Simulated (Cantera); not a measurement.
## Dilute partial oxidation

An isothermal, constant-pressure homogeneous reactor starts with C2H6 : O2 : N2 = 0.013 : 0.0024 : 1 (molar parts), equivalence ratio 19, at 1200 K and 1.18 atm.

Cantera simulation using GRI-Mech 3.0 (53 species, 325 reactions); the numbers are that mechanism's predictions, not measurements. GRI-Mech 3.0 stops at C3 and has no aromatics, soot or wall deposition, so with more carbon than oxygen in the feed, carbon stays in small species such as C2H2 where larger ones or solid carbon would form.

```json
[
 {"t (s)": "3.00e-5", "x C2H6": "0.0128", "x O2": "0.00236", "x CH3": "7.71e-7", "x NO": "<1e-12", "x H2O": "5.64e-10", "x NO2": "<1e-12"},
 {"t (s)": "0.000111", "x C2H6": "0.0128", "x O2": "0.00236", "x CH3": "2.54e-6", "x NO": "<1e-12", "x H2O": "2.39e-8", "x NO2": "<1e-12"},
 {"t (s)": "0.000412", "x C2H6": "0.0128", "x O2": "0.00236", "x CH3": "5.94e-6", "x NO": "<1e-12", "x H2O": "1.26e-6", "x NO2": "<1e-12"},
 {"t (s)": "0.00152", "x C2H6": "0.0121", "x O2": "0.00233", "x CH3": "1.01e-5", "x NO": "1.32e-12", "x H2O": "3.98e-5", "x NO2": "<1e-12"},
 {"t (s)": "0.00565", "x C2H6": "0.00887", "x O2": "0.00208", "x CH3": "1.39e-5", "x NO": "1.75e-11", "x H2O": "0.000308", "x NO2": "<1e-12"},
 {"t (s)": "0.0209", "x C2H6": "0.00132", "x O2": "0.000640", "x CH3": "1.42e-5", "x NO": "2.62e-10", "x H2O": "0.00123", "x NO2": "1.82e-12"},
 {"t (s)": "0.0775", "x C2H6": "8.76e-5", "x O2": "6.46e-5", "x CH3": "2.27e-6", "x NO": "2.33e-10", "x H2O": "0.00144", "x NO2": "<1e-12"},
 {"t (s)": "0.287", "x C2H6": "2.14e-5", "x O2": "1.05e-5", "x CH3": "6.03e-7", "x NO": "1.97e-10", "x H2O": "0.00145", "x NO2": "<1e-12"},
 {"t (s)": "1.06", "x C2H6": "1.18e-5", "x O2": "1.01e-6", "x CH3": "2.91e-7", "x NO": "1.85e-10", "x H2O": "0.00145", "x NO2": "<1e-12"},
 {"t (s)": "3.94", "x C2H6": "7.50e-6", "x O2": "6.14e-9", "x CH3": "2.19e-7", "x NO": "1.66e-10", "x H2O": "0.00144", "x NO2": "<1e-12"},
 {"t (s)": "14.6", "x C2H6": "6.17e-6", "x O2": "<1e-12", "x CH3": "2.04e-7", "x NO": "1.13e-10", "x H2O": "0.00144", "x NO2": "<1e-12"},
 {"t (s)": "54.0", "x C2H6": "5.73e-6", "x O2": "<1e-12", "x CH3": "2.10e-7", "x NO": "3.03e-11", "x H2O": "0.00142", "x NO2": "<1e-12"},
 {"t (s)": "200", "x C2H6": "4.82e-6", "x O2": "<1e-12", "x CH3": "2.16e-7", "x NO": "<1e-12", "x H2O": "0.00137", "x NO2": "<1e-12"}
]
```
x: mole fraction; the columns are a selection and need not sum to one.

Equilibrium at this temperature and pressure: C2H6 1.14e-6, O2 <1e-12, CH3 1.33e-7, NO <1e-12, H2O 3.46e-9, NO2 <1e-12 (gas phase only).
